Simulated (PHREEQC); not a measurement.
0.016 mol of Quartz (SiO2) reacts with 1 kg of water at 40 °C by the database's rate law, with 1.4 m² per mol, salt factor 1. O2 is buffered at 0.21 atm. No CO2 enters from the air. Precipitation was switched off in this run.

Base run: PHREEQC, ion-association model, phreeqc.dat. Each further column changes one thing. The table gives dissolved Si (mol/kgw).

```csv
time (s),base,surface area ten times larger,temperature from 40 to 55 °C
70000,1.81e-10,1.81e-9,8.80e-10
176000,4.56e-10,4.56e-9,2.21e-9
279000,7.23e-10,7.23e-9,3.51e-9
442000,1.14e-9,1.14e-8,5.56e-9
1110000,2.88e-9,2.87e-8,1.40e-8
2790000,7.23e-9,7.22e-8,3.51e-8
4420000,1.14e-8,1.14e-7,5.56e-8
7000000,1.81e-8,1.81e-7,8.80e-8
1.76e7,4.56e-8,4.55e-7,2.21e-7
4.42e7,1.14e-7,1.14e-6,5.55e-7
7.00e7,1.81e-7,1.80e-6,8.78e-7
```

At this temperature some constants are extrapolated from 25 °C, and those without enthalpy data are left unchanged.
